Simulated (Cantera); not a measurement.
Input (Python, Cantera):

```python
import numpy as np
import cantera as ct

gas = ct.Solution("gri30.yaml")
gas.TPX = 723, 27000, {'C2H6': 1, 'O2': 2.69, 'N2': 12.9}
flame = ct.FreeFlame(gas, width=0.1)
flame.set_refine_criteria(ratio=3, slope=0.08, curve=0.16)
flame.transport_model = "mixture-averaged"
flame.solve(loglevel=0, auto=True)
flame.transport_model = "multicomponent"
flame.soret_enabled = False
flame.solve(loglevel=0, refine_grid=True)
z, T = flame.grid, flame.T
thick = (T[-1] - T[0]) / np.gradient(T, z).max()
show = ['C2H6', 'O2', 'NO', 'C2H', 'CH2O', 'C2H2']
print(f"laminar burning velocity  {flame.velocity[0] * 100:.3f} cm/s")
print(f"burnt temperature         {T[-1]:.1f} K")
print(f"thermal thickness         {thick * 1e3:.4f} mm")
print(f"grid points               {len(z)}")
z0 = z[flame.heat_release_rate.argmax()]
print(f"{'z/mm':>9s}{'T/K':>9s}{'u/(m/s)':>9s}" + "".join(f"{s:>11s}" for s in show))
rows = []
for k in (-3, -2, -1.5, -1, -0.5, -0.25, 0, 0.25, 0.5, 1, 2, 4, 8):
    zz = z0 + k * thick
    rows.append([k * thick, np.interp(zz, z, T), np.interp(zz, z, flame.velocity),
                 *(np.interp(zz, z, flame.X[gas.species_index(s)]) for s in show)])
    print(f"{rows[-1][0] * 1e3:9.3f}{rows[-1][1]:9.1f}{rows[-1][2]:9.3f}" + "".join(f"{x:11.3e}" for x in rows[-1][3:]))
```

Result:

```
laminar burning velocity  158.009 cm/s
burnt temperature         2178.5 K
thermal thickness         1.1238 mm
grid points               158
     z/mm      T/K  u/(m/s)       C2H6         O2         NO        C2H       CH2O       C2H2
   -3.371    723.3    1.584  6.014e-02  1.617e-01  7.704e-10 -3.977e-20  5.051e-07  9.548e-08
   -2.248    725.6    1.595  5.989e-02  1.609e-01  8.064e-09  3.550e-18  6.548e-06  1.237e-06
   -1.686    733.8    1.621  5.950e-02  1.594e-01  3.639e-08 -5.453e-17  3.397e-05  6.445e-06
   -1.124    788.7    1.761  5.748e-02  1.533e-01  2.879e-07  3.448e-14  2.965e-04  5.902e-05
   -0.562   1113.0    2.560  3.995e-02  1.215e-01  2.945e-06  7.624e-10  1.908e-03  6.426e-04
   -0.281   1451.1    3.424  1.631e-02  8.522e-02  7.274e-06  1.140e-07  1.911e-03  1.742e-03
    0.000   1775.3    4.273  1.223e-03  4.498e-02  1.565e-05  3.253e-06  7.467e-04  2.801e-03
    0.281   1939.6    4.690  9.505e-06  1.982e-02  2.940e-05  4.976e-06  1.511e-04  1.173e-03
    0.562   1986.9    4.798  1.947e-08  9.219e-03  4.262e-05  1.204e-06  1.960e-05  1.802e-04
    1.124   2006.9    4.828  4.239e-13  3.916e-03  5.599e-05  1.804e-08  1.896e-07  2.236e-06
    2.248   2020.3    4.846  6.797e-18  2.809e-03  6.270e-05  1.577e-11  2.767e-10  1.920e-09
    4.495   2036.5    4.878 -3.137e-18  2.434e-03  6.606e-05  1.162e-15  1.607e-10  1.446e-13
    8.990   2060.7    4.927 -3.095e-19  1.988e-03  7.052e-05 -1.749e-19  1.658e-10 -1.303e-17
```

Computed with Cantera and GRI-Mech 3.0 (53 species, 325 reactions). Burning velocities carry a grid error of a few per cent, more on coarse grids.
